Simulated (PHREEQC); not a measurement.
Part of a PHREEQC output (Pitzer model, pitzer.dat) (species under 1e-09 mol/kgw left out):

```
Initial solution 1.

-----------------------------Solution composition------------------------------

	Elements           Molality       Moles

	Ba                2.002e-05   2.002e-05
	Ca                8.782e-03   8.782e-03
	Cl                6.177e-03   6.177e-03
	K                 2.079e-03   2.079e-03
	Mg                2.263e-03   2.263e-03
	Na                1.096e-01   1.096e-01
	S(6)              3.810e-02   3.810e-02

----------------------------Description of solution----------------------------

                                       pH  =   3.010
                                       pe  =   4.000
    Specific Conductance (µS/cm,  75°C)  = 22589
                        Density (g/cm³)  =   0.98087
                               Volume (L)  =   1.02653
                        Activity of water  =   0.997
                 Ionic strength (mol/kgw)  =   1.513e-01
                       Mass of water (kg)  =   1.000e+00
                 Total alkalinity (eq/kg)  =  -5.841e-03
                       Temperature (°C)  =  75.00
                  Electrical balance (eq)  =   5.729e-02
 Percent error, 100*(Cat-|An|)/(Cat+|An|)  =  26.88
                               Iterations  =  10
                         Gamma iterations  =   3
                      Osmotic coefficient  =   0.83190
                         Density of water  =   0.97484
                                  Total H  = 1.110183e+02
                                  Total O  = 5.565862e+01

----------------------------Distribution of species----------------------------

                                                    MacInnes  MacInnes
                                MacInnes       Log       Log       Log    mole V
   Species          Molality    Activity  Molality  Activity     Gamma  cm³/mol

   H+              1.393e-03   9.772e-04    -2.856    -3.010    -0.154      0.00
   H2O             5.551e+01   9.975e-01     1.744    -0.001     0.000     18.48
Ba            2.002e-05
   Ba+2            2.002e-05   4.232e-06    -4.698    -5.373    -0.675    -10.10
Ca            8.782e-03
   Ca+2            8.782e-03   1.414e-03    -2.056    -2.850    -0.793    -17.45
Cl            6.177e-03
   Cl-             6.177e-03   4.455e-03    -2.209    -2.351    -0.142     18.09
K             2.079e-03
   K+              2.079e-03   1.500e-03    -2.682    -2.824    -0.142     10.28
Mg            2.263e-03
   Mg+2            2.263e-03   4.348e-04    -2.645    -3.362    -0.716    -22.64
Na            1.096e-01
   Na+             1.096e-01   8.023e-02    -0.960    -1.096    -0.136      0.45
S(6)          3.810e-02
   SO4-2           3.365e-02   7.797e-03    -1.473    -2.108    -0.635     16.60
   HSO4-           4.448e-03   3.232e-03    -2.352    -2.490    -0.139     41.85

------------------------------Saturation indices-------------------------------

  Phase               SI** log IAP   log K(348 K,   1 atm)

  Arcanite         -6.25     -7.76   -1.50  K2SO4
  Barite            2.04     -7.48   -9.52  BaSO4
  Bischofite      -12.05     -8.07    3.98  MgCl2:6H2O
  Brucite         -12.35    -22.72  -10.37  Mg(OH)2
  Carnallite      -17.60    -13.25    4.36  KMgCl3:6H2O
  Epsomite         -3.89     -5.48   -1.59  MgSO4:7H2O
  Glaserite       -10.61    -13.78   -3.17  NaK3(SO4)2
  Glauberite       -3.15     -9.26   -6.11  Na2Ca(SO4)2
  Goergeyite       -3.59    -32.54  -28.96  K2Ca5(SO4)6H2O
  Gypsum           -0.17     -4.96   -4.79  CaSO4:2H2O
  H2O(g)           -0.42     -0.00    0.42  H2O
  Halite           -5.06     -3.45    1.61  NaCl
  Hexahydrite      -3.77     -5.48   -1.71  MgSO4:6H2O
  Kainite         -10.45    -10.65   -0.19  KMgClSO4:3H2O
  Kieserite        -4.09     -5.47   -1.38  MgSO4:H2O
  Leonhardite      -4.59     -5.47   -0.89  MgSO4:4H2O
  Leonite          -9.25    -13.23   -3.98  K2Mg(SO4)2:4H2O
  MgCl2_2H2O      -19.06     -8.07   10.99  MgCl2:2H2O
  MgCl2_4H2O      -14.04     -8.07    5.97  MgCl2:4H2O
  Mirabilite       -4.45     -4.31    0.14  Na2SO4:10H2O
  Misenite        -44.60    -55.41  -10.81  K8H6(SO4)7
  Pentahydrite     -4.19     -5.48   -1.28  MgSO4:5H2O
  Polyhalite       -9.40    -23.14  -13.74  K2MgCa2(SO4)4:2H2O
  Portlandite     -17.02    -22.21   -5.19  Ca(OH)2
  Schoenite        -8.90    -13.23   -4.33  K2Mg(SO4)2:6H2O
  Sylvite          -6.43     -5.17    1.25  KCl
  Syngenite        -5.46    -12.71   -7.25  K2Ca(SO4)2:H2O
  Thenardite       -3.74     -4.30   -0.56  Na2SO4

**For a gas, SI = log10(fugacity). Fugacity = pressure * phi / 1 atm.
  For ideal gases, phi = 1.
```

Problem. What share of the S does its main species hold, and what mean charge does dissolved S carry?

Solution. SO4-2 holds 88 % of the S; over all its species the charge per S is -1.88.

No solid was allowed to form. The solution is supersaturated, for example in Barite, so a real one may precipitate; this is no full list. At this temperature some constants are extrapolated from 25 °C, and those without enthalpy data are left unchanged. Rows of some solids may be left out of the saturation table. The pe isn't typed and stays at its default of 4, so the indices of metals, sulfur and redox gases mean little. Solids whose constants lack an enthalpy keep their 25 °C log K in the table.
